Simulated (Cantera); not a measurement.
Cantera with NASA thermochemical tables; ideal gases at 1 bar, condensed phases pure. Values are per mole of reaction as written; species without (g) are pure solids or liquids, kept so even where they would boil at 1 bar. TiN, TiO: taken at fixed stoichiometry.

Problem. Between 473 and 543 K, where is each reaction favourable under standard conditions?
- TiN + O(g) + Cl₂(g) → TiCl₂ + NO(g)
- 3 TiCl₄ + 2 TiO → TiO₂ + 4 TiCl₃

Solution. 
- TiN + O(g) + Cl₂(g) → TiCl₂ + NO(g): ΔG° is -281 kJ at 473 K and -273 kJ at 543 K; it stays negative (K > 1). ΔH° is -335 kJ and ΔS° -114 J/K at 543 K.
- 3 TiCl₄ + 2 TiO → TiO₂ + 4 TiCl₃: ΔG° is -228 kJ at 473 K and -210 kJ at 543 K; it stays negative (K > 1). ΔH° is -351 kJ and ΔS° -259 J/K at 543 K.
